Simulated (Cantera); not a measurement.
Source: NASA polynomial tables (part measured, part estimated), evaluated in Cantera. Values are per mole of reaction as written; species without (g) are pure solids or liquids, kept so even where they would boil at 1 bar.

Between 623 and 873 K, where is each reaction favourable under standard conditions?
- H₂O₂(g) + 2 Na → 2 NaOH(g)
- 2 NaOH(g) → O₂(g) + H₂(g) + 2 Na


- H₂O₂(g) + 2 Na → 2 NaOH(g): ΔG° is -329 kJ at 623 K and -354 kJ at 873 K; it stays negative (K > 1). ΔH° is -269 kJ and ΔS° 98 J/K at 873 K.
- 2 NaOH(g) → O₂(g) + H₂(g) + 2 Na: ΔG° is 401 kJ at 623 K and 398 kJ at 873 K; it stays positive (K < 1). ΔH° is 410 kJ and ΔS° 14 J/K at 873 K.
